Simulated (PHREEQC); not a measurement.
A made-up water analysis in mg/L, 25 °C, pH 6.7, pe 8.8:

```csv
constituent,mg/L
Na,0.834
K,2.42
Ca,0.761
Mg,0.169
Cl,2.5
S(6) as SO4,1.37
Alkalinity as HCO3,2.98
Ni,0.011
B,0.0399
Pb,0.00726
Ba,0.0735
Br,0.16
Li,0.000233
```

Valence states are taken as typed.

Computed with PHREEQC (ion-association model, wateq4f.dat).

```tsv
quantity	before	after
Ni+2 (mol/kgw)	1.72e-7	5.66e-7
CaSO4 (mol/kgw)	4.72e-8	6.53e-7
Pb+2 (mol/kgw)	2.65e-8	7.22e-8
MgSO4 (mol/kgw)	2.03e-8	2.81e-7
SI of Barite (BaSO4)	-1.21	-0.07
SI of Pb(OH)2 (Pb(OH)2)	-2.36	-1.95
```

**Question.** What was changed between the two runs?
A. Cl from 2.5 to 5 mg/L
B. pH from 6.7 to 7.2 at the same alkalinity
C. temperature from 25 to 5 °C at the same typed pH
D. Na from 0.834 to 2.5 mg/L
E. all concentrations times 4 at the same typed pH

**Answer.** E, all concentrations times 4 at the same typed pH

No solid was allowed to form. The database's nickel carbonate constants are estimates that later reviews lower a good deal.
